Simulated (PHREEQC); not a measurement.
PHREEQC input (ion-association model, phreeqc.dat):

```
SOLUTION 1
  temp 25
  units mol/kgw
  pH 7 charge
  Cl 0.04
  S(6) 0.00113
  Al 0.00056
  Mn(2) 0.00029
END
```

Output:

```
Initial solution 1.

-----------------------------Solution composition------------------------------

	Elements           Molality       Moles

	Al                5.600e-04   5.600e-04
	Cl                4.000e-02   4.000e-02
	Mn(2)             2.900e-04   2.900e-04
	S(6)              1.130e-03   1.130e-03

----------------------------Description of solution----------------------------

                                       pH  =   1.471      Charge balance
                                       pe  =   4.000
    Specific Conductance (µS/cm,  25°C)  = 14885
                        Density (g/cm³)  =   0.99790
                               Volume (L)  =   1.00370
                        Activity of water  =   0.999
                 Ionic strength (mol/kgw)  =   4.344e-02
                       Mass of water (kg)  =   1.000e+00
                 Total alkalinity (eq/kg)  =  -4.000e-02
                       Temperature (°C)  =  25.00
                  Electrical balance (eq)  =   5.066e-12
 Percent error, 100*(Cat-|An|)/(Cat+|An|)  =   0.00
                               Iterations  =  13
                                  Total H  = 1.110524e+02
                                  Total O  = 5.551074e+01

----------------------------Distribution of species----------------------------

                                               Log       Log       Log    mole V
   Species          Molality    Activity  Molality  Activity     Gamma  cm³/mol

   H+              3.932e-02   3.379e-02    -1.405    -1.471    -0.066      0.00
   OH-             3.644e-13   2.991e-13   -12.438   -12.524    -0.086     -3.89
   H2O             5.551e+01   9.986e-01     1.744    -0.001     0.000     18.07
Al            5.600e-04
   Al+3            4.784e-04   1.224e-04    -3.320    -3.912    -0.592    -41.42
   AlSO4+          8.063e-05   6.687e-05    -4.093    -4.175    -0.081     (0)
   Al(SO4)2-       4.405e-07   3.653e-07    -6.356    -6.437    -0.081     (0)
   AlHSO4+2        4.237e-07   2.004e-07    -6.373    -6.698    -0.325     (0)
   AlOH+2          7.345e-08   3.594e-08    -7.134    -7.444    -0.310    -27.30
   Al(OH)2+        9.953e-12   8.324e-12   -11.002   -11.080    -0.078     (0)
   Al(OH)3         3.589e-17   3.625e-17   -16.445   -16.441     0.004     (0)
   Al(OH)4-        2.435e-21   2.019e-21   -20.614   -20.695    -0.081     (0)
Cl            4.000e-02
   Cl-             3.998e-02   3.292e-02    -1.398    -1.483    -0.084     18.24
   MnCl+           2.126e-05   1.772e-05    -4.672    -4.752    -0.079     -2.97
   MnCl2           2.520e-07   2.546e-07    -6.599    -6.594     0.004     85.89
   MnCl3-          2.770e-09   2.308e-09    -8.558    -8.637    -0.079     43.62
H(0)          1.601e-14
   H2              8.003e-15   8.083e-15   -14.097   -14.092     0.004     28.61
Mn(2)         2.900e-04
   Mn+2            2.645e-04   1.321e-04    -3.578    -3.879    -0.301    -18.84
   MnCl+           2.126e-05   1.772e-05    -4.672    -4.752    -0.079     -2.97
   MnSO4           4.018e-06   4.059e-06    -5.396    -5.392     0.004     22.54
   MnCl2           2.520e-07   2.546e-07    -6.599    -6.594     0.004     85.89
   MnCl3-          2.770e-09   2.308e-09    -8.558    -8.637    -0.079     43.62
   MnOH+           1.204e-13   1.004e-13   -12.919   -12.998    -0.079     (0)
   Mn(OH)3-        6.486e-35   5.405e-35   -34.188   -34.267    -0.079     (0)
O(0)          0.000e+00
   O2              0.000e+00   0.000e+00   -64.201   -64.196     0.004     30.40
S(6)          1.130e-03
   HSO4-           6.844e-04   5.675e-04    -3.165    -3.246    -0.081     40.44
   SO4-2           3.597e-04   1.727e-04    -3.444    -3.763    -0.319     15.18
   AlSO4+          8.063e-05   6.687e-05    -4.093    -4.175    -0.081     (0)
   MnSO4           4.018e-06   4.059e-06    -5.396    -5.392     0.004     22.54
   Al(SO4)2-       4.405e-07   3.653e-07    -6.356    -6.437    -0.081     (0)
   AlHSO4+2        4.237e-07   2.004e-07    -6.373    -6.698    -0.325     (0)

------------------------------Saturation indices-------------------------------

  Phase               SI** log IAP   log K(298 K,   1 atm)

  Al(OH)3(a)      -10.30      0.50   10.80  Al(OH)3
  Gibbsite         -7.61      0.50    8.11  Al(OH)3
  H2(g)           -10.99    -14.09   -3.10  H2
  H2O(g)           -1.50     -0.00    1.50  H2O
  Hausmannite     -52.90      8.13   61.03  Mn3O4
  Manganite       -20.81      4.53   25.34  MnOOH
  O2(g)           -61.30    -64.20   -2.89  O2
  Pyrochroite     -16.14     -0.94   15.20  Mn(OH)2
  Pyrolusite      -31.38     10.00   41.38  MnO2:H2O

**For a gas, SI = log10(fugacity). Fugacity = pressure * phi / 1 atm.
  For ideal gases, phi = 1.
```

No solid was allowed to form. Rows of some solids may be left out of the saturation table. The pe isn't typed and stays at its default of 4, so the indices of metals, sulfur and redox gases mean little.
